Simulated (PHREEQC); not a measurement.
Dissolve 0.083 mol/kgw FeCl3, 0.0011 mol/kgw H3AsO4 and 3.8e-05 mol/kgw H2SO4 at 25 °C. Closed to the air; pH follows from the charge balance.

Equilibrium calculation in PHREEQC: ion-association model, wateq4f.dat.

Task: Give the saturation index SI = log(IAP/K) of Goethite (FeOOH), Scorodite (FeAsO4:2H2O), Fe(OH)3(a) (Fe(OH)3), Hematite (Fe2O3), before anything precipitates. Which could form?

Result: Goethite +3.99; Scorodite -0.99; Fe(OH)3(a) -1.90; Hematite +9.99. Supersaturated: Goethite, Hematite. (pH 1.88.)

The database's scorodite may be far more soluble than the real mineral, and it has no iron arsenate complexes; the constant wasn't checked at its source.
